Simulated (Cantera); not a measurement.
A closed system holds: 1 mol c-C4F8, 0.18 mol H2, at 2575 K and 0.100 bar.

Cantera equilibrium calculation (NASA polynomials, part measured and part estimated; ideal gas, pure solids and liquids). The feed counts by its element totals alone. The tables' values for C2F4 are old estimates; treat these amounts as uncertain. Gases not in the tables: C2F6 and larger saturated fluorocarbons. The numbers say what is thermodynamically allowed, not how fast it happens.

```tsv
species	before	after
HF	0.0858	0.487
CF2	0.489	0.264
F	0.267	0.197
CF4	0.125	0.0364
CF3	0.0219	0.00868
CF	0.0109	0.00802
H	9.72e-6	7.50e-5
C2F4	3.05e-5	8.89e-6
C2F2	6.73e-5	3.63e-5
C3	1.54e-5	1.54e-5
C(graphite), mol	1.29	2.18
```
Gas species are given as mole fractions.

Question: Name the change that produced these shifts.
A. pressure from 0.100 bar to 14.0 mbar
B. temperature from 2575 K to 2823 K
C. H2 from 0.18 to 1.4 mol
D. c-C4F8 replaced by CH3F

Answer: C, H2 from 0.18 to 1.4 mol
